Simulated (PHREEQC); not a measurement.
PHREEQC input (ion-association model, phreeqc.dat):

```
SOLUTION 1
  temp 20
  units mol/kgw
  pH 7 charge
  S(6) 0.87
  Cu(2) 0.17
  Cl 0.093
  Fe(3) 0.031
END
```

Output (species under 1e-12 mol/kgw left out):

```
Initial solution 1.

-----------------------------Solution composition------------------------------

	Elements           Molality       Moles

	Cl                9.300e-02   9.300e-02
	Cu(2)             1.700e-01   1.700e-01
	Fe(3)             3.100e-02   3.100e-02
	S(6)              8.700e-01   8.700e-01

----------------------------Description of solution----------------------------

                                       pH  =   0.297      Charge balance
                                       pe  =   4.000
    Specific Conductance (µS/cm,  20°C)  = 160783
                        Density (g/cm³)  =   1.06747
                               Volume (L)  =   1.03124
                        Activity of water  =   0.970
                 Ionic strength (mol/kgw)  =   1.204e+00
                       Mass of water (kg)  =   1.000e+00
                 Total alkalinity (eq/kg)  =  -1.462e+00
                       Temperature (°C)  =  20.00
                  Electrical balance (eq)  =   7.009e-11
 Percent error, 100*(Cat-|An|)/(Cat+|An|)  =   0.00
                               Iterations  =  13
                                  Total H  = 1.124124e+02
                                  Total O  = 5.898622e+01

----------------------------Distribution of species----------------------------

                                               Log       Log       Log    mole V
   Species          Molality    Activity  Molality  Activity     Gamma  cm³/mol

   H+              6.818e-01   5.043e-01    -0.166    -0.297    -0.131      0.00
   H2O             5.551e+01   9.700e-01     1.744    -0.013     0.000     18.05
Cl            9.300e-02
   Cl-             8.800e-02   5.299e-02    -1.056    -1.276    -0.220     18.84
   CuCl+           4.432e-03   2.624e-03    -2.353    -2.581    -0.228      3.92
   FeCl+2          4.073e-04   6.555e-05    -3.390    -4.183    -0.793     (0)
   CuCl2           5.356e-05   7.068e-05    -4.271    -4.151     0.120     24.79
   FeCl2+          2.878e-05   1.823e-05    -4.541    -4.739    -0.198     (0)
   FeCl3           7.320e-08   9.659e-08    -7.135    -7.015     0.120     (0)
   CuCl3-          2.051e-08   1.214e-08    -7.688    -7.916    -0.228     (0)
   CuCl4-2         1.782e-11   2.867e-12   -10.749   -11.543    -0.793     (0)
Cu(2)         1.700e-01
   Cu+2            1.191e-01   2.360e-02    -0.924    -1.627    -0.703    -25.04
   CuSO4           4.640e-02   6.123e-02    -1.333    -1.213     0.120     12.42
   CuCl+           4.432e-03   2.624e-03    -2.353    -2.581    -0.228      3.92
   CuCl2           5.356e-05   7.068e-05    -4.271    -4.151     0.120     24.79
   CuCl3-          2.051e-08   1.214e-08    -7.688    -7.916    -0.228     (0)
   CuOH+           7.667e-10   4.540e-10    -9.115    -9.343    -0.228     (0)
   CuCl4-2         1.782e-11   2.867e-12   -10.749   -11.543    -0.793     (0)
Fe(3)         3.100e-02
   FeHSO4+2        1.792e-02   8.428e-03    -1.747    -2.074    -0.328     (0)
   FeSO4+          9.798e-03   6.206e-03    -2.009    -2.207    -0.198     (0)
   Fe(SO4)2-       2.115e-03   1.752e-03    -2.675    -2.757    -0.082     (0)
   Fe+3            7.268e-04   4.812e-05    -3.139    -4.318    -1.179     (0)
   FeCl+2          4.073e-04   6.555e-05    -3.390    -4.183    -0.793     (0)
   FeCl2+          2.878e-05   1.823e-05    -4.541    -4.739    -0.198     (0)
   FeOH+2          2.753e-06   4.431e-07    -5.560    -6.354    -0.793     (0)
   FeCl3           7.320e-08   9.659e-08    -7.135    -7.015     0.120     (0)
   Fe(OH)2+        3.593e-10   2.327e-10    -9.445    -9.633    -0.189     (0)
   Fe2(OH)2+4      1.333e-10   6.519e-12    -9.875   -11.186    -1.311     (0)
H(0)          2.870e-12
   H2              1.435e-12   1.894e-12   -11.843   -11.723     0.120     28.61
S(6)          8.700e-01
   HSO4-           7.003e-01   5.799e-01    -0.155    -0.237    -0.082     40.78
   SO4-2           9.139e-02   1.316e-02    -1.039    -1.881    -0.842     17.64
   CuSO4           4.640e-02   6.123e-02    -1.333    -1.213     0.120     12.42
   FeHSO4+2        1.792e-02   8.428e-03    -1.747    -2.074    -0.328     (0)
   FeSO4+          9.798e-03   6.206e-03    -2.009    -2.207    -0.198     (0)
   Fe(SO4)2-       2.115e-03   1.752e-03    -2.675    -2.757    -0.082     (0)

------------------------------Saturation indices-------------------------------

  Phase               SI** log IAP   log K(293 K,   1 atm)

  Fe(OH)3(a)       -8.36     -3.47    4.89  Fe(OH)3
  Goethite         -2.63     -3.45   -0.82  FeOOH
  H2(g)            -8.63    -11.72   -3.09  H2
  H2O(g)           -1.65     -0.01    1.63  H2O
  Hematite         -3.27     -6.89   -3.62  Fe2O3
  O2(g)           -67.75    -70.60   -2.85  O2

**For a gas, SI = log10(fugacity). Fugacity = pressure * phi / 1 atm.
  For ideal gases, phi = 1.
```

No solid was allowed to form. The ionic strength is past about 0.7 mol/kgw, beyond the range of this activity model, so the values are rough. Species that the database lacks are ignored. Rows of some solids may be left out of the saturation table. The pe isn't typed and stays at its default of 4, so the indices of metals, sulfur and redox gases mean little. The printed conductance leaves out ions that have no diffusion coefficient in the database.
